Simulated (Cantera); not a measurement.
Cantera run:

```python
import numpy as np
import cantera as ct

gas_names = """
    C CF CF2 CF3 CF4 C2 C2F2 C2F4 C3 C4 C5 F F2
""".split()
cond_names = """
    C(gr)
""".split()


# ... load() reads the species with a 1 bar reference pressure and builds the phases ...
atoms = {
    'C2F6': {'C': 2, 'F': 6},
    'F2': {'F': 2},
}
top_T = {'C(gr)': 4500}  # K; cautious upper limits of use, not melting points


# ... equilibrate(T, P, feed) seeds the gas with the atoms and calls Mixture.equilibrate('TP', solver="vcs", rtol=1e-11, max_steps=5000) ...
results = []
feed = {'C2F6': 1, 'F2': 0.69}  # mol
P = 1333.22  # Pa
for T in [1023, 1123, 1223, 1323, 1423, 1523, 1623, 1723, 1823, 1923, 2023, 2123, 2223]:
    mix = equilibrate(T, P, feed)
    results.append((T, P, feed, dict(zip(mix.species_names, mix.species_moles))))

top = {s: max(r[3][s] / sum(r[3][g] for g in gas_names) for r in results) for s in gas_names}
cols = sorted((s for s in top if top[s] > 0.0001), key=lambda s: -top[s])[:9]
seen = [c for c in cond_names if any(r[3].get(c, 0) > 1e-12 for r in results)]
print("log10 of partial pressures in bar; condensed amounts in mol")
print(f"{'T/K':>10s}" + "".join(f"{s[:9]:>10s}" for s in cols + seen))
for T, P, feed, n in results:
    ng = sum(n[g] for g in gas_names)
    print(f"{T:10.4g}" + "".join(f"{np.log10(max(n[s] / ng * P / 1e5, 1e-99)):10.3f}" for s in cols)
          + "".join(f"{n.get(c, 0):10.4g}" for c in seen))
```

It prints:

```
log10 of partial pressures in bar; condensed amounts in mol
       T/K       CF4       CF2         F       CF3        CF     C(gr)
      1023    -1.875    -9.873   -11.308    -9.607   -17.858     0.155
      1123    -1.875    -8.589    -9.871    -8.569   -15.641     0.155
      1223    -1.875    -7.518    -8.669    -7.703   -13.789     0.155
      1323    -1.875    -6.611    -7.648    -6.968   -12.219     0.155
      1423    -1.875    -5.834    -6.770    -6.337   -10.871    0.1549
      1523    -1.875    -5.160    -6.007    -5.791    -9.702    0.1545
      1623    -1.876    -4.571    -5.338    -5.313    -8.678    0.1531
      1723    -1.879    -4.053    -4.747    -4.893    -7.776     0.149
      1823    -1.886    -3.596    -4.222    -4.523    -6.974    0.1383
      1923    -1.905    -3.193    -3.755    -4.201    -6.260    0.1131
      2023    -1.946    -2.844    -3.339    -3.930    -5.624   0.05963
      2123    -2.017    -2.625    -2.932    -3.750    -5.177         0
      2223    -2.139    -2.531    -2.537    -3.668    -4.899         0
```

Equilibrium computed with Cantera from the NASA thermochemical tables; the gas is ideal and each condensed phase is pure. The feed counts by its element totals alone. Gases not in the tables: C2F6 and larger saturated fluorocarbons.
